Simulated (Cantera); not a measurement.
Input: 1 mol CCl4, 2.4 mol H2, held at 1900 K and 750 Torr.

Method: chemical equilibrium by Gibbs-energy minimisation in Cantera with the NASA 1993 tables (ideal gas, pure condensed phases). Candidate condensed phases: C, C6H6, C7H8, C8H18; 91 gas species. Kinetics and transport are ignored.

Base state: HCl 0.906, H2 0.0916, Cl 0.00179, H 0.000240, C2H2 (acetylene) 3.50e-5, Cl2 1.32e-5 (mole fractions); condensed: C(graphite).

Task: What changes in the equilibrium state with this change: H2 from 2.4 to 0.16 mol?

Result: 
| species | before | after |
|---|---|---|
| Cl2 | 1.32e-5 | 0.522 |
| Cl | 0.00179 | 0.356 |
| HCl | 0.906 | 0.122 |
| H2 | 0.0916 | 4.18e-8 |
| C2Cl2 | 4.42e-9 | 0.000175 |
| C2H2 (acetylene) | 3.50e-5 | <1e-9 |
| CCl3 | <1e-9 | 2.10e-5 |
| CCl2 | <1e-9 | 1.44e-5 |
| C(graphite), mol | 1.000 | 0.999 |

Task: What changes in the equilibrium state with this change: temperature from 1900 K to 2825 K?

Result: 
| species | before | after |
|---|---|---|
| HCl | 0.906 | 0.713 |
| H2 | 0.0916 | 0.126 |
| Cl | 0.00179 | 0.124 |
| H | 0.000240 | 0.0316 |
| C2H | 1.20e-9 | 0.000151 |
| C3 | <1e-9 | 4.28e-5 |
| C4H2 | 5.32e-9 | 6.87e-5 |
| C(graphite), mol | 1.000 | 0.948 |
